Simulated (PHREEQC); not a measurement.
Predominance of Cd at 25 °C: total Cd 1e-06 mol/kgw, S(6) 0.0061, in an inert sodium salt; pH is set by adding NaOH or an inert acid, and the ionic strength runs from 0.034 to 0.43 mol/kgw over the map. No CO2 enters from the air. The second axis is log10 of total C(4) in mol/kgw; Cd is present as Cd, under 0.21 atm of O2. The run lets Cd(OH)2, Otavite precipitate or redissolve, and no other solid.  Each point names the form that holds most of the Cd.

Computed with PHREEQC (ion-association model, wateq4f.dat).

### Question
At log total C(4) = -3, how does the predominant form change with pH (grid from 2 to 12, step 0.83)?

### Answer
Cd+2 at pH 2 to 7.83; Otavite (solid) at pH 8.67 to 10.33; Cd(OH)2 (solid) at pH 11.17 to 12.

### Question
At log total C(4) = -7, how does the predominant form change with pH (grid from 2 to 12, step 0.83)?

### Answer
Cd+2 at pH 2 to 9.5; Cd(OH)2 (solid) at pH 10.33 to 12.

Phases and species missing from the database can't appear, and slow reactions may keep a real system off this map.
